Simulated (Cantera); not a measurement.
Cantera with NASA thermochemical tables; ideal gases at 1 bar, condensed phases pure. Values are per mole of reaction as written; species without (g) are pure solids or liquids, kept so even where they would boil at 1 bar. TiC: taken at fixed stoichiometry.

3 TiCl4(g) + TiC ⇌ CCl4(g) + 4 TiCl2, with ΔH° = 316.0 kJ and ΔS° = -429.3 J/K at 300 K.

**Question.** How far is the shortcut ΔG° ≈ ΔH°(300 K) − T·ΔS°(300 K) from the full temperature-dependent value at 673, 748, 823, 898, 973, 1048, 1123, 1198, 1273 K?

**Answer.** 
```tsv
T (K)	shortcut (kJ)	full (kJ)	difference (kJ)	difference in log10 K
673	604.9	597.3	7.6	-0.59
748	637.1	626.4	10.6	-0.74
823	669.3	655.1	14.2	-0.90
898	701.5	683.3	18.1	-1.05
973	733.7	711.1	22.5	-1.21
1048	765.9	738.5	27.4	-1.36
1123	798.0	765.4	32.6	-1.52
1198	830.2	791.9	38.3	-1.67
1273	862.4	818.0	44.5	-1.82
```
The shortcut ignores the heat-capacity change of the reaction.
